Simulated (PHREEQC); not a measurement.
PHREEQC input (ion-association model, wateq4f.dat):

```
SOLUTION_SPECIES
  CO3-2 + 10 H+ + 8 e- = CH4 + 3 H2O  # shut off: no methane
    -log_k -100
    -delta_h 0
    -analytic -100
  SO4-2 + 10H+ + 8e- = H2S + 4H2O  # shut off: sulfate is not reduced
    -log_k -100
    -delta_h 0
    -analytic -100
SOLUTION 1
  temp 20
  units mmol/kgw
  pH 7 charge
  Cl 34
  Ni 17
  B 0.041
  S(6) 24
  Fe(2) 24
SOLUTION 2
  temp 20
  units mmol/kgw
  pH 7 charge
  Cl 54
  Mg 27
  C(4) 0.3
  Si 0.005
END
SELECTED_OUTPUT 1
  -reset false
  -pH true
  -pe true
  -ionic_strength true
  -water true
  -totals B C Cl Fe Mg Ni S Si C(-4) C(4)
    Fe(2) Fe(3) S(-2) S(6)
  -molalities H+ H3BO3 CO3-2 Cl- Fe+2 Mg+2 Ni+2 SO4-2 H4SiO4 Fe+3
    FeOH+2 FeOH+ Fe(OH)3- FeSO4+ FeCl+2 FeCl2+ FeCl3 FeSO4 H3SiO4- H2SiO4-2
    MgOH+ H2BO3- CO2 HCO3- MgCO3 MgHCO3+ MgSO4 HSO4- H2S HS-
    S-2 O2 Fe(OH)2+ Fe(OH)3 Fe(OH)4- Fe(OH)2 FeHSO4+ OH- FeHSO4+2 Fe(SO4)2-
    Fe2(OH)2+4 Fe3(OH)4+5 NiCl+ NiOH+ Ni(OH)2 Ni(OH)3- NiSO4 Fe(HS)2 Fe(HS)3- NiCl2
    NiHCO3+ NiCO3 Ni(CO3)2-2 Ni(SO4)2-2 FeCl+ FeHCO3+ FeCO3
  -saturation_indices Brucite Siderite Magnesite Ni(OH)2 NiCO3 Ni4(OH)6SO4 Quartz Epsomite Melanterite Morenosite
PRINT
  -reset false
MIX 1
  1 1
  2 0
END
# ... the last block is repeated for the other 20 points of share of solution B
```

Selected output (columns that matter, 10 of 21 rows; share of solution B added in front):

```
share of solution B	pH	mu	B	C	Cl	Fe	Mg	Ni	S	Si	si_Brucite	si_Siderite	si_Magnesite	si_Ni(OH)2
0	5.9279	0.10529	4.1e-05	0	0.034	0.024	0	0.017	0.024	0	-1000	-1000	-1000	-0.9058
0.1	5.3452	0.10234	3.69e-05	3e-05	0.036	0.0216	0.0027	0.0153	0.0216	5e-07	-9.588	-2.0153	-5.8396	-2.1042
0.2	5.1981	0.099472	3.28e-05	6e-05	0.038	0.0192	0.0054	0.0136	0.0192	1e-06	-9.5656	-2.0118	-5.4814	-2.4364
0.35	5.0801	0.095335	2.665e-05	0.000105	0.041	0.0156	0.00945	0.01105	0.0156	1.75e-06	-9.5337	-2.0522	-5.1844	-2.7417
0.45	5.0291	0.09271	2.255e-05	0.000135	0.043	0.0132	0.01215	0.00935	0.0132	2.25e-06	-9.5091	-2.0947	-5.0421	-2.9018
0.55	4.9906	0.090209	1.845e-05	0.000165	0.045	0.0108	0.01485	0.00765	0.0108	2.75e-06	-9.4808	-2.1505	-4.9202	-3.051
0.65	4.9615	0.087851	1.435e-05	0.000195	0.047	0.0084	0.01755	0.00595	0.0084	3.25e-06	-9.4476	-2.2252	-4.8094	-3.203
0.8	4.9326	0.084623	8.2e-06	0.00024	0.05	0.0048	0.0216	0.0034	0.0048	4e-06	-9.3858	-2.4064	-4.6514	-3.4803
0.9	4.9231	0.082709	4.1e-06	0.00027	0.052	0.0024	0.0243	0.0017	0.0024	4.5e-06	-9.3334	-2.6561	-4.5444	-3.7844
1	4.9226	0.081011	0	0.0003	0.054	0	0.027	0	0	5e-06	-9.2678	-1000	-4.43	-1000
```
